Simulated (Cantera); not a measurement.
**Adiabatic ignition**

An adiabatic, constant-pressure homogeneous reactor starts with 4.10 % C₂H₄, 20.1 % O₂, 75.8 % N₂, equivalence ratio 0.61, at 1625 K and 14.0 bar.

Detailed kinetics in Cantera: GRI-Mech 3.0 (53 species, 325 reactions). GRI-Mech 3.0 was tuned for natural gas; its chemistry of ethylene as a main component is partial and can be far from experiment. The pressure lies above the range GRI-Mech 3.0 was tuned for (to about 10 atm).

```
t (s)     T (K)  x C₂H₄    x O₂    x N₂O      x OH     x NO₂    x C₂H₂
--------  -----  ------  ------  -------  --------  --------  --------
2.00e-6    1657  0.0349   0.194  1.53e-8  0.000618  4.52e-11  0.000353
7.02e-6    2722  <1e-12  0.0811  3.65e-6    0.0141   5.88e-7    <1e-12
2.47e-5    2816  <1e-12  0.0783  3.90e-6    0.0120   2.24e-6    <1e-12
8.66e-5    2811  <1e-12  0.0765  3.89e-6    0.0118   7.74e-6    <1e-12
0.000304   2798  <1e-12  0.0725  3.96e-6    0.0113   1.97e-5    <1e-12
0.00107    2789  <1e-12  0.0695  4.08e-6    0.0109   2.88e-5    <1e-12
0.00375    2788  <1e-12  0.0692  4.10e-6    0.0109   2.94e-5    <1e-12
0.0132     2788  <1e-12  0.0692  4.10e-6    0.0109   2.94e-5    <1e-12
0.0462     2788  <1e-12  0.0692  4.10e-6    0.0109   2.94e-5    <1e-12
0.162      2788  <1e-12  0.0692  4.10e-6    0.0109   2.94e-5    <1e-12
0.570      2788  <1e-12  0.0692  4.10e-6    0.0109   2.94e-5    <1e-12
2.00       2788  <1e-12  0.0692  4.10e-6    0.0109   2.94e-5    <1e-12
```
x: mole fraction; the columns are a selection and need not sum to one.

The time of steepest temperature rise is 2.74 µs, the temperature at 2.00 s is 2788 K and the equilibrium temperature is 2788 K. The x(C₂H₄) at 2.00 s is <1e-12 (gas-phase equilibrium <1e-12), the x(O₂) at 2.00 s is 0.0692 (gas-phase equilibrium 0.0692) and the x(N₂O) at 2.00 s comes out as 4.10e-6 (gas-phase equilibrium 4.10e-6).
